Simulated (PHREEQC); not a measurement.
PHREEQC input (ion-association model, wateq4f.dat):

```
SOLUTION_SPECIES
  PO4-3 + 3H+ = H3PO4  # constants of phreeqc.dat
    -log_k 21.721
    -delta_h -10.1 kJ
SOLUTION 1
  temp 25
  units mol/kgw
  pH 7 charge
  N(5) 0.34
  Pb 0.17
  P 0.039
  Na 0.039
END
```

Output (species under 1e-08 mol/kgw left out):

```
Initial solution 1.

-----------------------------Solution composition------------------------------

	Elements           Molality       Moles

	N(5)              3.400e-01   3.400e-01
	Na                3.900e-02   3.900e-02
	P                 3.900e-02   3.900e-02
	Pb                1.700e-01   1.700e-01

----------------------------Description of solution----------------------------

                                       pH  =   4.300      Charge balance
                                       pe  =   4.000
                        Activity of water  =   0.991
                 Ionic strength (mol/kgw)  =   3.842e-01
                       Mass of water (kg)  =   1.000e+00
                 Total alkalinity (eq/kg)  =  -8.035e-13
                       Temperature (°C)  =  25.00
                  Electrical balance (eq)  =   1.850e-12
 Percent error, 100*(Cat-|An|)/(Cat+|An|)  =   0.00
                               Iterations  =  12
                                  Total H  = 1.110906e+02
                                  Total O  = 5.668232e+01

----------------------------Distribution of species----------------------------

                                               Log       Log       Log    mole V
   Species          Molality    Activity  Molality  Activity     Gamma  cm³/mol

   H+              6.477e-05   5.009e-05    -4.189    -4.300    -0.112      0.00
   H2O             5.551e+01   9.914e-01     1.744    -0.004     0.000     18.07
N(5)          3.400e-01
   NO3-            2.575e-01   1.639e-01    -0.589    -0.785    -0.196     (0)
   PbNO3+          8.250e-02   6.027e-02    -1.084    -1.220    -0.136     (0)
Na            3.900e-02
   Na+             3.900e-02   2.790e-02    -1.409    -1.554    -0.145     (0)
   NaHPO4-         2.608e-06   1.844e-06    -5.584    -5.734    -0.151     (0)
P             3.900e-02
   H2PO4-          3.867e-02   2.734e-02    -1.413    -1.563    -0.151     (0)
   H3PO4           1.846e-04   2.016e-04    -3.734    -3.695     0.038     (0)
   HPO4-2          1.434e-04   3.389e-05    -3.843    -4.470    -0.627     (0)
   NaHPO4-         2.608e-06   1.844e-06    -5.584    -5.734    -0.151     (0)
Pb            1.700e-01
   Pb+2            8.731e-02   2.486e-02    -1.059    -1.604    -0.546     (0)
   PbNO3+          8.250e-02   6.027e-02    -1.084    -1.220    -0.136     (0)
   Pb2OH+3         9.015e-05   5.340e-06    -4.045    -5.272    -1.227     (0)
   PbOH+           1.313e-05   9.595e-06    -4.882    -5.018    -0.136     (0)

------------------------------Saturation indices-------------------------------

  Phase               SI** log IAP   log K(298 K,   1 atm)

  H2(g)           -16.60    -19.75   -3.15  H2
  H2O(g)           -1.51     -0.00    1.51  H2O
  Hxypyromorphite  21.52    -41.27  -62.79  Pb5(PO4)3OH
  Litharge         -5.73      6.99   12.72  PbO
  Massicot         -5.92      6.99   12.91  PbO
  Minium          -36.12     37.57   73.69  Pb3O4
  O2(g)           -49.99    -52.89   -2.89  O2
  Pb(OH)2          -1.16      6.99    8.15  Pb(OH)2
  Pb2O(OH)2       -12.22     13.98   26.20  PbO:Pb(OH)2
  Pb2O3           -30.46     30.58   61.04  Pb2O3
  PbHPO4            5.39     -6.07  -11.46  PbHPO4
  PbMetal         -13.87     -9.60    4.27  Pb
  PbO:0.3H2O       -5.99      6.99   12.98  PbO:0.33H2O
  Plattnerite     -25.71     23.59   49.30  PbO2

**For a gas, SI = log10(fugacity). Fugacity = pressure * phi / 1 atm.
  For ideal gases, phi = 1.
```

Precipitation was switched off in this run. Examples of supersaturated solids here: Hxypyromorphite. Others may be too. H3PO4, which wateq4f.dat lacks, is added to it with the constant of phreeqc.dat. The database has no phosphate complexes of Pb. Rows of some solids may be left out of the saturation table. The pe isn't typed and stays at its default of 4, so the indices of metals, sulfur and redox gases mean little.
